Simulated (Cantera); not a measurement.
Standard-state values (1 bar) from the NASA 1993 polynomials, evaluated with Cantera. Values are per mole of reaction as written; species without (g) are pure solids or liquids, kept so even where they would boil at 1 bar.

2 H2O2(g) + Zr ⇌ ZrO2(g) + 2 H2O(g)

```
T (K)  ΔH° (kJ)  ΔS° (J/K)  ΔG° (kJ)  log10 K  condensed phases
-----  --------  ---------  --------  -------  ----------------
300      -497.2      143.5    -540.3    94.07             Zr(α)
473      -497.2      143.5    -565.1    62.41             Zr(α)
673      -498.7      141.1    -593.6    46.07             Zr(α)
873         ___        ___       ___      ___             Zr(α)
1073     -504.5      134.4    -648.7    31.58             Zr(α)
1273        ___        ___       ___      ___             Zr(β)
1473     -515.0      125.8    -700.2    24.83             Zr(β)
```

Task: Some entries are withheld; supply them.

Result: 
- 873, ΔH° (kJ): -501.2
- 873, ΔS° (J/K): 137.8
- 873, ΔG° (kJ): -621.5
- 873, log10 K: 37.19
- 1273, ΔH° (kJ): -511.8
- 1273, ΔS° (J/K): 128.1
- 1273, ΔG° (kJ): -674.8
- 1273, log10 K: 27.69
